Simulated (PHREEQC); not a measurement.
PHREEQC input (ion-association model, phreeqc.dat):

```
SOLUTION 1
  temp 20
  units mmol/kgw
  pH 7 charge
  C(4) 15
  K 15
  P 0.12
  Na 0.24
END
```

Output:

```
Initial solution 1.

-----------------------------Solution composition------------------------------

	Elements           Molality       Moles

	C(4)              1.500e-02   1.500e-02
	K                 1.500e-02   1.500e-02
	Na                2.400e-04   2.400e-04
	P                 1.200e-04   1.200e-04

----------------------------Description of solution----------------------------

                                       pH  =   8.281      Charge balance
                                       pe  =   4.000
    Specific Conductance (µS/cm,  20°C)  = 1468
                        Density (g/cm³)  =   0.99922
                               Volume (L)  =   1.00230
                        Activity of water  =   0.999
                 Ionic strength (mol/kgw)  =   1.552e-02
                       Mass of water (kg)  =   1.000e+00
                 Total alkalinity (eq/kg)  =   1.512e-02
                       Total CO2 (mol/kg)  =   1.500e-02
                       Temperature (°C)  =  20.00
                  Electrical balance (eq)  =   5.070e-16
 Percent error, 100*(Cat-|An|)/(Cat+|An|)  =   0.00
                               Iterations  =   7
                                  Total H  = 1.110272e+02
                                  Total O  = 5.555153e+01

----------------------------Distribution of species----------------------------

                                               Log       Log       Log    mole V
   Species          Molality    Activity  Molality  Activity     Gamma  cm³/mol

   OH-             1.484e-06   1.307e-06    -5.829    -5.884    -0.055     -4.23
   H+              5.820e-09   5.234e-09    -8.235    -8.281    -0.046      0.00
   H2O             5.551e+01   9.995e-01     1.744    -0.000     0.000     18.05
C(4)          1.500e-02
   HCO3-           1.467e-02   1.302e-02    -1.834    -1.885    -0.052     24.40
   CO3-2           1.686e-04   1.048e-04    -3.773    -3.980    -0.206     -5.39
   CO2             1.637e-04   1.643e-04    -3.786    -3.784     0.002     34.19
   NaHCO3          1.583e-06   1.589e-06    -5.800    -5.799     0.002      1.80
   NaCO3-          3.601e-07   3.183e-07    -6.444    -6.497    -0.054     -1.39
   (CO2)2          4.165e-10   4.180e-10    -9.380    -9.379     0.002     68.37
H(0)          4.066e-28
   H2              2.033e-28   2.040e-28   -27.692   -27.690     0.002     28.61
K             1.500e-02
   K+              1.500e-02   1.322e-02    -1.824    -1.879    -0.055      8.91
   KHPO4-          1.994e-06   1.771e-06    -5.700    -5.752    -0.052     38.59
Na            2.400e-04
   Na+             2.380e-04   2.108e-04    -3.623    -3.676    -0.053     -1.63
   NaHCO3          1.583e-06   1.589e-06    -5.800    -5.799     0.002      1.80
   NaCO3-          3.601e-07   3.183e-07    -6.444    -6.497    -0.054     -1.39
   NaHPO4-         3.181e-08   2.824e-08    -7.497    -7.549    -0.052     34.65
   NaOH            2.746e-20   2.756e-20   -19.561   -19.560     0.002     (0)
O(0)          4.556e-39
   O2              2.278e-39   2.286e-39   -38.642   -38.641     0.002     29.98
P             1.200e-04
   HPO4-2          1.112e-04   6.871e-05    -3.954    -4.163    -0.209      7.19
   H2PO4-          6.712e-06   5.960e-06    -5.173    -5.225    -0.052     33.42
   KHPO4-          1.994e-06   1.771e-06    -5.700    -5.752    -0.052     38.59
   NaHPO4-         3.181e-08   2.824e-08    -7.497    -7.549    -0.052     34.65
   PO4-3           1.642e-08   5.346e-09    -7.785    -8.272    -0.487    -22.07
   H3PO4           4.307e-12   4.322e-12   -11.366   -11.364     0.002     47.12

------------------------------Saturation indices-------------------------------

  Phase               SI** log IAP   log K(293 K,   1 atm)

  CO2(g)           -2.38     -3.78   -1.41  CO2
  H2(g)           -24.60    -27.69   -3.09  H2
  H2O(g)           -1.63     -0.00    1.63  H2O
  O2(g)           -35.79    -38.64   -2.85  O2

**For a gas, SI = log10(fugacity). Fugacity = pressure * phi / 1 atm.
  For ideal gases, phi = 1.
```

This is a speciation only: nothing precipitates in the calculation. Rows of some solids may be left out of the saturation table. The pe isn't typed and stays at its default of 4, so the indices of metals, sulfur and redox gases mean little.
